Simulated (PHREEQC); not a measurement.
PHREEQC input (ion-association model, phreeqc.dat):

```
SOLUTION 1
  temp 25
  units mol/kgw
  pH 7 charge
  Cl 0.1222
  Zn 0.059
  K 0.0042
  S(6) 0.061
  Fe(2) 0.061
END
```

Output (species under 1e-12 mol/kgw left out):

```
Initial solution 1.

-----------------------------Solution composition------------------------------

	Elements           Molality       Moles

	Cl                1.222e-01   1.222e-01
	Fe(2)             6.100e-02   6.100e-02
	K                 4.200e-03   4.200e-03
	S(6)              6.100e-02   6.100e-02
	Zn                5.900e-02   5.900e-02

----------------------------Description of solution----------------------------

                                       pH  =   5.351      Charge balance
                                       pe  =   4.000
    Specific Conductance (µS/cm,  25°C)  = 14574
                        Density (g/cm³)  =   1.01330
                               Volume (L)  =   1.00427
                        Activity of water  =   0.995
                 Ionic strength (mol/kgw)  =   2.861e-01
                       Mass of water (kg)  =   1.000e+00
                 Total alkalinity (eq/kg)  =   1.658e-14
                       Temperature (°C)  =  25.00
                  Electrical balance (eq)  =   1.321e-11
 Percent error, 100*(Cat-|An|)/(Cat+|An|)  =   0.00
                               Iterations  =   9
                                  Total H  = 1.110125e+02
                                  Total O  = 5.575023e+01

----------------------------Distribution of species----------------------------

                                               Log       Log       Log    mole V
   Species          Molality    Activity  Molality  Activity     Gamma  cm³/mol

   H+              5.687e-06   4.459e-06    -5.245    -5.351    -0.106      0.00
   OH-             3.334e-09   2.260e-09    -8.477    -8.646    -0.169     -3.32
   H2O             5.551e+01   9.955e-01     1.744    -0.002     0.000     18.07
Cl            1.222e-01
   Cl-             1.167e-01   8.039e-02    -0.933    -1.095    -0.162     18.54
   ZnCl+           3.135e-03   2.168e-03    -2.504    -2.664    -0.160    -14.65
   FeCl+           1.980e-03   1.454e-03    -2.703    -2.837    -0.134     (0)
   ZnCl2           1.709e-04   1.825e-04    -3.767    -3.739     0.029    102.03
   ZnCl3-          2.381e-05   1.646e-05    -4.623    -4.784    -0.160     15.24
   ZnOHCl          5.575e-06   5.955e-06    -5.254    -5.225     0.029     (0)
   ZnCl4-2         2.527e-06   6.632e-07    -5.597    -6.178    -0.581    147.99
Fe(2)         6.100e-02
   Fe+2            4.454e-02   1.311e-02    -1.351    -1.883    -0.531    -21.12
   FeSO4           1.448e-02   1.547e-02    -1.839    -1.811     0.029     18.97
   FeCl+           1.980e-03   1.454e-03    -2.703    -2.837    -0.134     (0)
   FeOH+           1.293e-06   9.253e-07    -5.888    -6.034    -0.145     (0)
   FeHSO4+         6.172e-07   4.534e-07    -6.210    -6.344    -0.134     (0)
   Fe(OH)2         1.646e-12   1.758e-12   -11.784   -11.755     0.029     (0)
K             4.200e-03
   K+              4.023e-03   2.754e-03    -2.395    -2.560    -0.165      9.41
   KSO4-           1.773e-04   1.284e-04    -3.751    -3.891    -0.140     34.58
S(6)          6.100e-02
   SO4-2           2.596e-02   6.637e-03    -1.586    -2.178    -0.592     16.41
   ZnSO4           1.460e-02   1.559e-02    -1.836    -1.807     0.029     21.71
   FeSO4           1.448e-02   1.547e-02    -1.839    -1.811     0.029     18.97
   Zn(SO4)2-2      2.889e-03   8.411e-04    -2.539    -3.075    -0.536     -9.11
   KSO4-           1.773e-04   1.284e-04    -3.751    -3.891    -0.140     34.58
   HSO4-           3.917e-06   2.877e-06    -5.407    -5.541    -0.134     40.73
   FeHSO4+         6.172e-07   4.534e-07    -6.210    -6.344    -0.134     (0)
Zn            5.900e-02
   Zn+2            3.817e-02   1.002e-02    -1.418    -1.999    -0.581    -24.38
   ZnSO4           1.460e-02   1.559e-02    -1.836    -1.807     0.029     21.71
   ZnCl+           3.135e-03   2.168e-03    -2.504    -2.664    -0.160    -14.65
   Zn(SO4)2-2      2.889e-03   8.411e-04    -2.539    -3.075    -0.536     -9.11
   ZnCl2           1.709e-04   1.825e-04    -3.767    -3.739     0.029    102.03
   ZnCl3-          2.381e-05   1.646e-05    -4.623    -4.784    -0.160     15.24
   ZnOHCl          5.575e-06   5.955e-06    -5.254    -5.225     0.029     (0)
   ZnOH+           3.339e-06   2.453e-06    -5.476    -5.610    -0.134     (0)
   ZnCl4-2         2.527e-06   6.632e-07    -5.597    -6.178    -0.581    147.99
   Zn(OH)2         5.886e-09   6.287e-09    -8.230    -8.202     0.029     (0)

------------------------------Saturation indices-------------------------------

  Phase               SI** log IAP   log K(298 K,   1 atm)

  H2(g)           -18.75    -21.85   -3.10  H2
  H2O(g)           -1.50     -0.00    1.50  H2O
  Melanterite      -1.87     -4.07   -2.21  FeSO4:7H2O
  O2(g)           -45.79    -48.68   -2.89  O2
  Sylvite          -4.55     -3.65    0.90  KCl
  Zn(OH)2(e)       -2.80      8.70   11.50  Zn(OH)2

**For a gas, SI = log10(fugacity). Fugacity = pressure * phi / 1 atm.
  For ideal gases, phi = 1.
```

This is a speciation only: nothing precipitates in the calculation. Rows of some solids may be left out of the saturation table. The pe isn't typed and stays at its default of 4, so the indices of metals, sulfur and redox gases mean little. The printed conductance leaves out ions that have no diffusion coefficient in the database.
